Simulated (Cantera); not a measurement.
An isothermal, constant-pressure homogeneous reactor starts with C₂H₄ : O₂ : N₂ = 0.0038 : 0.0079 : 1 (molar parts), at 1175 K and 4.44 atm. Integrator tolerance rtol = 1e-08.

Detailed kinetics in Cantera: GRI-Mech 3.0 (53 species, 325 reactions). GRI-Mech 3.0 was tuned for natural gas; its chemistry of ethylene as a main component is partial and can be far from experiment.

**Question.** What does this change do: O2 0.0079 to 0.0036 parts?

**Answer.** 
```json
[
 {"quantity": "x(C₂H₄) at 40.0 s", "before": "9.29e-7 (gas-phase equilibrium <1e-12)", "after": "0.000202 (gas-phase equilibrium 3.01e-7)"},
 {"quantity": "x(O₂) at 40.0 s", "before": "2.32e-7 (gas-phase equilibrium <1e-12)", "after": "1.74e-10 (gas-phase equilibrium <1e-12)"},
 {"quantity": "x(CH₄) at 40.0 s", "before": "6.64e-5 (gas-phase equilibrium 3.76e-10)", "after": "0.000643 (gas-phase equilibrium 0.000146)"},
 {"quantity": "x(CH₂O) at 40.0 s", "before": "2.38e-10 (gas-phase equilibrium 2.64e-11)", "after": "4.64e-10 (gas-phase equilibrium 1.12e-10)"},
 {"quantity": "x(CO) at 40.0 s", "before": "0.00499 (gas-phase equilibrium 0.00368)", "after": "0.00444 (gas-phase equilibrium 0.00710)"},
 {"quantity": "x(NO) at 40.0 s", "before": "6.92e-10 (gas-phase equilibrium 1.86e-12)", "after": "5.58e-11 (gas-phase equilibrium <1e-12)"}
]
```
